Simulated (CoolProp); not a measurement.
The fluid at 298.15 K and 3.18 MPa flows at 3.5 m/s in a round tube of 20 mm bore and 15 µm roughness, fully developed (64/Re and Nu = 3.66 if laminar; Colebrook and Gnielinski if turbulent). The same conditions are run with several fluids, on thermodynamics alone (safety and materials aside).

The numbers come from the reference Helmholtz-energy equation of state of each fluid (R152A: Outcalt 1996; R1234ze(E): Thol 2016; n-pentane: Thol 2019; isobutane: Bücker 2006; o-xylene: Zhou 2012) in CoolProp.

**Question.** Rank R152A, R1234ze(E), n-pentane, isobutane, o-xylene by Reynolds number, highest first.

**Answer.** R1234ze(E) (415000), R152A (377000), isobutane (246000), n-pentane (233000), o-xylene (79100)

```json
[
 {"fluid": "R152A", "Darcy friction factor": "0.0193", "pressure drop (Pa/m)": "5370", "heat-transfer coefficient (W/(m² K))": "8240", "mass flow (kg/h)": "3600"},
 {"fluid": "R1234ze(E)", "Darcy friction factor": "0.0192", "pressure drop (Pa/m)": "6920", "heat-transfer coefficient (W/(m² K))": "7360", "mass flow (kg/h)": "4660"},
 {"fluid": "n-pentane", "Darcy friction factor": "0.0198", "pressure drop (Pa/m)": "3790", "heat-transfer coefficient (W/(m² K))": "6510", "mass flow (kg/h)": "2470"},
 {"fluid": "isobutane", "Darcy friction factor": "0.0197", "pressure drop (Pa/m)": "3360", "heat-transfer coefficient (W/(m² K))": "5730", "mass flow (kg/h)": "2200"},
 {"fluid": "o-xylene", "Darcy friction factor": "0.0219", "pressure drop (Pa/m)": "5890", "heat-transfer coefficient (W/(m² K))": "4180", "mass flow (kg/h)": "3480"}
]
```

Transport values come from each fluid's own correlations; those of R152A, R1234ze(E), n-pentane are estimates that may be off by 10 % or more.
